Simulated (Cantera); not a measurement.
Input (Python, Cantera):

```python
import numpy as np
import cantera as ct

gas = ct.Solution("gri30.yaml")
gas.TPX = 2650, 2666, {'CH4': 0.025, 'H2': 1, 'CO2': 0.0027, 'N2': 0.0099}
reactor = ct.IdealGasConstPressureReactor(gas, energy="off", clone=False)
net = ct.ReactorNet([reactor])
net.rtol, net.atol = 1e-08, 1e-18
show = ['CH4', 'H2', 'CO2', 'O', 'CH2O', 'CH3']
times = np.geomspace(5e-06, 20, 9)

steps = ct.SolutionArray(gas, extra=["t"])
rows = []
print(f"{'t/s':>10s}{'T/K':>9s}{'P/Pa':>11s}" + "".join(f"{s:>11s}" for s in show))
for t in times:
    while net.time < t:
        t_next = net.step()
        steps.append(gas.state, t=t_next)
    rows.append([np.interp(t, steps.t, y) for y in (steps.T, steps.P, *steps(*show).X.T)])
    print(f"{t:10.3e}{rows[-1][0]:9.1f}{rows[-1][1]:11.4g}" + "".join(f"{x:11.3e}" for x in rows[-1][2:]))
rate = np.gradient(steps.T, steps.t)
print("integrator steps:", len(steps.t))
if steps.T.max() > steps.T[0] + 200:
    print(f"time of steepest temperature rise: {steps.t[rate.argmax()]:.4e} s")
gas.TPX = 2650, 2666, {'CH4': 0.025, 'H2': 1, 'CO2': 0.0027, 'N2': 0.0099}
gas.equilibrate("TP")
print(f"equilibrium (TP): T = {gas.T:.1f} K  " + "  ".join(f"{s} {gas[s].X[0]:.3e}" for s in show))
```

Result:

```
       t/s      T/K       P/Pa        CH4         H2        CO2          O       CH2O        CH3
 5.000e-06   2650.0       2666  2.379e-02  9.633e-01  2.601e-03  9.084e-10  1.446e-10  2.958e-04
 3.344e-05   2650.0       2666  2.254e-02  9.605e-01  2.575e-03  2.229e-09  2.972e-08  1.476e-03
 2.236e-04   2650.0       2666  1.606e-02  9.445e-01  1.818e-03  8.399e-08  3.321e-07  5.908e-03
 1.495e-03   2650.0       2666  1.703e-03  9.248e-01  2.155e-06  8.692e-07  1.157e-07  1.541e-03
 1.000e-02   2650.0       2666  1.196e-04  8.978e-01  4.905e-07  7.649e-07  6.941e-09  1.803e-04
 6.687e-02   2650.0       2666  3.690e-06  8.129e-01  8.688e-12  6.317e-11  8.356e-11  1.290e-05
 4.472e-01   2650.0       2666  1.255e-06  7.316e-01  3.821e-12  7.290e-11  3.492e-11  7.295e-06
 2.991e+00   2650.0       2666  1.250e-06  7.309e-01  2.625e-12  5.061e-11  3.471e-11  7.288e-06
 2.000e+01   2650.0       2666  1.190e-06  7.309e-01  2.138e-12  4.136e-11  3.471e-11  6.939e-06
integrator steps: 2113
equilibrium (TP): T = 2650.0 K  CH4 1.126e-06  H2 7.310e-01  CO2 2.038e-12  O 3.948e-11  CH2O 3.471e-11  CH3 6.568e-06
```

Detailed kinetics in Cantera: GRI-Mech 3.0 (53 species, 325 reactions). GRI-Mech 3.0 stops at C3 and has no aromatics, soot or wall deposition, so with more carbon than oxygen in the feed, carbon stays in small species such as C2H2 where larger ones or solid carbon would form. Radical loss at walls, strong at low pressure, is not modelled.
